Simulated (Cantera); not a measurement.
Predominance diagram of Mg at 1325 K against the partial pressures of O₂ and Cl₂ (log10, bar). Standard-state values (1 bar) from the NASA 1993 polynomials, evaluated with Cantera. Candidates: Mg(l), MgCl₂(l), MgO(s). Only these pure phases compete in this equilibrium. Not in the tables: oxide halides.

```
log p(Cl₂) \ log p(O₂)
        columns: -34, -32.2, -30.3, -28.5, -26.6, -24.8, -22.9, -21.1, -19.3, -17.4, -15.6, -13.7, -11.9, -10.1, -8.2, -6.4, -4.5, -2.7, -0.8, 1
      0  A A A A A A A A A A A A A A A A A A A B
   -2.4  A A A A A A A A A A A A A A A A B B B B
   -4.9  A A A A A A A A A A A A A B B B B B B B
   -7.3  A A A A A A A A A A A B B B B B B B B B
   -9.8  A A A A A A A A B B B B B B B B B B B B
  -12.2  A A A A A B B B B B B B B B B B B B B B
  -14.7  A A A B B B B B B B B B B B B B B B B B
  -17.1  B B B B B B B B B B B B B B B B B B B B
  -19.6  B B B B B B B B B B B B B B B B B B B B
    -22  B B B B B B B B B B B B B B B B B B B B
```

A: MgCl₂(l); B: MgO(s).
